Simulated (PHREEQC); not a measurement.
**Acid mine or pickling water: speciation**

A made-up water analysis in mg/L, 20 °C, pH 3.87, pe 9: Na 287; K 1.86; Ca 65.5; Mg 71.5; Cl 69.2; S(6) as SO4 1030; Ba 2.75; Zn 0.437; Sr 58.6; Fe(3) 2.8.

Valence states are taken as typed.

Equilibrium calculation in PHREEQC: ion-association model, phreeqc.dat.

The ionic strength is 0.0320 mol/kgw and the specific conductance is 1930 µS/cm. The total alkalinity is -0.263 meq/kg and the charge-balance error comes out as 0.0 %.

```
species  molality  activity   log γ
-------  --------  --------  ------
Na+        0.0122    0.0104  -0.070
SO4-2     0.00871   0.00456  -0.281
Mg+2      0.00196   0.00106  -0.267
Cl-       0.00196   0.00165  -0.074
Ca+2      0.00116  0.000616  -0.275
MgSO4    0.000985  0.000993   0.003
CaSO4    0.000477  0.000481   0.003
Sr+2     0.000464  0.000248  -0.273
```

This is a speciation only: nothing precipitates in the calculation. Saturation is exceeded, for instance for Barite, Jarosite-K; the values hold only as long as no solid forms. Complexes and solids missing from the database can't appear.
